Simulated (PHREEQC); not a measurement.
Part of a PHREEQC output (ion-association model, phreeqc.dat) (species under 1e-09 mol/kgw left out):

```
Initial solution 1.

-----------------------------Solution composition------------------------------

	Elements           Molality       Moles

	C(4)              7.700e-04   7.700e-04
	Na                3.900e-02   3.900e-02

----------------------------Description of solution----------------------------

                                       pH  =  12.657      Charge balance
                                       pe  =   4.000
    Specific Conductance (µS/cm,  20°C)  = 7396
                        Density (g/cm³)  =   1.00000
                               Volume (L)  =   1.00158
                        Activity of water  =   0.999
                 Ionic strength (mol/kgw)  =   3.943e-02
                       Mass of water (kg)  =   1.000e+00
                 Total alkalinity (eq/kg)  =   3.900e-02
                       Total CO2 (mol/kg)  =   7.700e-04
                       Temperature (°C)  =  20.00
                  Electrical balance (eq)  =  -1.291e-14
 Percent error, 100*(Cat-|An|)/(Cat+|An|)  =  -0.00
                               Iterations  =  10
                                  Total H  = 1.110499e+02
                                  Total O  = 5.554599e+01

----------------------------Distribution of species----------------------------

                                               Log       Log       Log    mole V
   Species          Molality    Activity  Molality  Activity     Gamma  cm³/mol

   OH-             3.746e-02   3.103e-02    -1.426    -1.508    -0.082     -4.14
   H2O             5.551e+01   9.987e-01     1.744    -0.001     0.000     18.05
C(4)          7.700e-04
   CO3-2           5.985e-04   3.019e-04    -3.223    -3.520    -0.297     -5.11
   NaCO3-          1.696e-04   1.417e-04    -3.771    -3.849    -0.078     -1.21
   HCO3-           1.874e-06   1.579e-06    -5.727    -5.802    -0.074     24.52
   NaHCO3          2.952e-08   2.979e-08    -7.530    -7.526     0.004      1.80
Na            3.900e-02
   Na+             3.883e-02   3.259e-02    -1.411    -1.487    -0.076     -1.52
   NaCO3-          1.696e-04   1.417e-04    -3.771    -3.849    -0.078     -1.21
   NaHCO3          2.952e-08   2.979e-08    -7.530    -7.526     0.004      1.80

------------------------------Saturation indices-------------------------------

  Phase               SI** log IAP   log K(293 K,   1 atm)

  CO2(g)          -10.67    -12.08   -1.41  CO2
  H2(g)           -33.35    -36.44   -3.09  H2
  H2O(g)           -1.63     -0.00    1.63  H2O
  O2(g)           -18.28    -21.14   -2.85  O2

**For a gas, SI = log10(fugacity). Fugacity = pressure * phi / 1 atm.
  For ideal gases, phi = 1.
```

What share of the C does its main species hold, and what mean charge does dissolved C carry?

CO3-2 holds 78 % of the C; over all its species the charge per C is -1.78.

No solid was allowed to form. Rows of some solids may be left out of the saturation table. The pe isn't typed and stays at its default of 4, so the indices of metals, sulfur and redox gases mean little.
